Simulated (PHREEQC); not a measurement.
Acid mine or pickling water: an equilibrium model

A made-up water analysis in mg/L, 25 °C, pH 3.79, pe 10.6: Na 13.2; K 1.34; Ca 72.2; Mg 31.6; Cl 60.5; S(6) as SO4 257; Pb 8.08; Ba 0.876; F 3.24; Zn 4.51; Li 0.0661.

Cl is adjusted to close the charge balance.
Valence states are taken as typed.

The numbers come from PHREEQC with the ion-association model, wateq4f.dat.

No solid was allowed to form.

Question: Predict the ionic strength.

Answer: ionic strength 0.0109 mol/kgw.

Question: In which forms is S present?

Answer: SO4-2 79 %, CaSO4 10 %, MgSO4 8.6 %, HSO4- 0.9 % of the S.

Examples of supersaturated solids here: Barite, Anglesite. Others may be too.
